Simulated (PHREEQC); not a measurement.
Predominance of As at 10 °C: total As 0.002 mol/kgw, in an inert sodium salt; pH is set by adding NaOH or an inert acid, and the ionic strength runs from 0.11 to 0.23 mol/kgw over the map. No CO2 enters from the air. The second axis is pe, inside the stability field of water, with full redox equilibrium. Solids allowed: Arsenolite, As_native. Others were left out.  Each point names the form that holds most of the As.

Model: ion-association model, wateq4f.dat, run in PHREEQC.

Question: At pe = 17, how does the predominant form change with pH (grid from 1 to 4, step 1)?

Answer: H3AsO4 (aq) at pH 1 to 2; H2AsO4- at pH 3 to 4.

Question: At pe = 1, how does the predominant form change with pH (grid from 1 to 13, step 1)?

Answer: As_native (solid) at pH 1 to 2; H3AsO3 (aq) at pH 3 to 6; HAsO4-2 at pH 7 to 11; AsO4-3 at pH 12 to 13.

Phases and species missing from the database can't appear, and slow reactions may keep a real system off this map. Constants without temperature data keep their 25 °C values here.
